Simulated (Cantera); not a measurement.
A perfectly stirred reactor is fed with 3.38 % C2H4, 20.3 % O2, 76.4 % N2, at 1.10 bar; it is adiabatic with a 775 K inlet, and is followed from long to short residence time, starting on the burning branch (τ in s: 0.17, 0.073, 0.031, 0.013, 0.0057, 0.0024, 0.001, 0.00044, 0.00019, 8.1e-05).

Model: GRI-Mech 3.0 (53 species, 325 reactions), integrated in Cantera. GRI-Mech 3.0 was tuned for natural gas; its chemistry of ethylene as a main component is partial and can be far from experiment.

One state of this run: T (K) = 1954; x C2H4 = 8.45e-6; x O2 = 0.101; x C2H6 = 3.66e-12; x H2O2 = 8.73e-8; x CO2 = 0.0655; x OH = 0.00299; x CO = 0.00188. x: mole fraction; the columns are a selection and need not sum to one.

Q: Which value of τ (s) does it belong to?
A) 0.00044
B) 0.0057
C) 0.013
D) 8.1e-5

A: C, 0.013
